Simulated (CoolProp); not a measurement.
The fluid at 218.57 K and 5.34 MPa is throttled through a valve to 0.848 MPa with no heat exchange. The same conditions are run with several fluids, on thermodynamics alone (safety and materials aside).

Computed with CoolProp (reference Helmholtz-energy equation of state of each fluid (R410A: Lemmon 2003; ethylene: Smukala 2000; isobutane: Bücker 2006; R142b: Lemmon 2006; R1234ze(E): Thol 2016)). Blends and air are pseudo-pure fits.

```
fluid       temperature change (K)                       final phase  final density (kg/m³)
----------  ----------------------  --------------------------------  ---------------------
R410A                         +1.2                            liquid                   1360
ethylene                      -2.1  two-phase, vapour fraction 0.019                    313
isobutane                     +2.3                            liquid                    638
R142b                         +2.0                            liquid                   1290
R1234ze(E)                    +1.6                            liquid                   1380
```
